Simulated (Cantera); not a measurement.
Feed: 1 mol Ti(NMe₂)₄, 0.13 mol CH₄, a varied amount of H₂, 11 mol N₂, held at 13.3 mbar.

Equilibrium computed with Cantera from the NASA thermochemical tables; the gas is ideal and each condensed phase is pure. Candidate condensed phases: C, C₆H₆, C₇H₈, C₈H₁₈, Ti, TiC, TiN; 93 gas species. The feed counts by its element totals alone. TiN, TiC: taken at fixed stoichiometry. Condensed phases not in the tables: solid solutions among these carbides, nitrides and lower oxides. Kinetics and transport are ignored.

Stable condensed phases, one row left out:

```
T in K \ n(H₂) in mol
         4.1 5.9 8.7  13  18  27  39  58  84 120 180 260 380
   1575    A   A   A   A   A   A   A   A   A   A   A   A   A
   1475    B   B   A   A   A   A   A   A   A   A   A   A   A
   1425    B   B   B   B   B   B   B   A   A   A   A   A   A
   1375    B   B   B   B   B   B   B   B   B   B   A   A   A
   1325    B   B   B   B   B   B   B   B   B   B   B   B   B
   1275    B   B   B   B   B   B   B   B   B   B   B   B   B
   1225    B   B   B   B   B   B   B   B   B   B   B   B   B
   1175    B   B   B   B   B   B   B   B   B   B   B   B   B
   1125    B   B   B   B   B   B   B   B   B   B   B   B   B
   1075    B   B   B   B   B   B   B   B   B   B   B   B   B
   1025    B   B   B   B   B   B   B   B   B   B   B   B   B
```

A: C + TiC; B: C + TiN.

Q: Give the row for 1525 K.

A: 4.1: C + TiC; 5.9: C + TiC; 8.7: C + TiC; 13: C + TiC; 18: C + TiC; 27: C + TiC; 39: C + TiC; 58: C + TiC; 84: C + TiC; 120: C + TiC; 180: C + TiC; 260: C + TiC; 380: C + TiC.
